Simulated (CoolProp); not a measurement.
A single-stage vapour-compression cycle with the fluid: evaporating at 223.15 K (dew point), condensing at 256.15 K (bubble point), superheat 10 K, subcooling 0 K, compressor efficiency 0.7, no pressure losses. The same conditions are run with several fluids, on thermodynamics alone (safety and materials aside).

The numbers come from the reference Helmholtz-energy equation of state of each fluid (hydrogen chloride: Thol 2018; C2F6 (R116): Lemmon 2006; isobutane: Bücker 2006; fluoroethane (R161): Wu 2012; vinyl chloride: Thol 2022; R1234yf: Lemmon 2022) in CoolProp.

```tsv
fluid	cooling COP	pressure ratio	discharge temperature (K)	refrigerating effect (kJ/kg)	volumetric capacity (kJ/m³)
hydrogen chloride	3.82	3.07	349.9	353	3780
C2F6 (R116)	3.61	3.09	271.8	74.2	2160
isobutane	4.22	4.89	288.6	340	173
fluoroethane (R161)	4.13	4.34	315.2	383	534
vinyl chloride	4.12	5.16	334.4	343	192
R1234yf	4.14	4.56	283.1	159	355
```
